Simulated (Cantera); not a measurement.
# CCl4 + CH4 (fluorocarbon and chlorocarbon gases)

Input: 1 mol CCl4, 0.6 mol CH4, equilibrated at 1.00 bar.

Method: chemical equilibrium by Gibbs-energy minimisation in Cantera with the NASA 1993 tables (ideal gas, pure condensed phases). Candidate condensed phases: C, C6H6, C7H8, C8H18; 91 gas species. Rates play no part.

From 952 °C to 2152 °C the condensed part is C(graphite). The main C-bearing gas is CCl4 at 952 °C and C2Cl2 at 2152 °C.

```tsv
T (°C)	log p HCl	log p Cl	log p Cl2	log p H2	n C(graphite)
952	-0.13	-2.52	-0.61	-8.36	1.60
1052	-0.13	-2.12	-0.61	-7.75	1.60
1152	-0.13	-1.77	-0.62	-7.21	1.60
1252	-0.13	-1.48	-0.64	-6.75	1.60
1352	-0.14	-1.23	-0.67	-6.32	1.60
1452	-0.15	-1.02	-0.72	-5.94	1.60
1552	-0.16	-0.85	-0.79	-5.57	1.60
1652	-0.17	-0.71	-0.89	-5.21	1.60
1752	-0.18	-0.60	-1.03	-4.85	1.60
1852	-0.19	-0.53	-1.19	-4.48	1.60
1952	-0.20	-0.48	-1.37	-4.10	1.60
2052	-0.21	-0.45	-1.56	-3.73	1.60
2152	-0.22	-0.43	-1.76	-3.36	1.60
```
log p: log10 of the partial pressure in bar; n: condensed amount in mol.
